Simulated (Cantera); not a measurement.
Reactions in the system Cl-H-Li-O

Cantera with NASA thermochemical tables; ideal gases at 1 bar, condensed phases pure. Values are per mole of reaction as written; species without (g) are pure solids or liquids, kept so even where they would boil at 1 bar.

3 Li(g) + 3 HCl(g) + O3(g) ⇌ 3 LiOH + 3 Cl(g)

```json
[
 {"T (K)": "523", "ΔH° (kJ)": "-1423.0", "ΔS° (J/K)": "-565.9", "ΔG° (kJ)": "-1127.0", "log10 K": "112.56"},
 {"T (K)": "573", "ΔH° (kJ)": "-1419.6", "ΔS° (J/K)": "-559.8", "ΔG° (kJ)": "-1098.9", "log10 K": "100.17"},
 {"T (K)": "623", "ΔH° (kJ)": "-1416.0", "ΔS° (J/K)": "-553.8", "ΔG° (kJ)": "-1071.0", "log10 K": "89.80"},
 {"T (K)": "673", "ΔH° (kJ)": "-1412.3", "ΔS° (J/K)": "-547.9", "ΔG° (kJ)": "-1043.5", "log10 K": "80.99"},
 {"T (K)": "723", "ΔH° (kJ)": "-1408.3", "ΔS° (J/K)": "-542.2", "ΔG° (kJ)": "-1016.2", "log10 K": "73.42"}
]
```
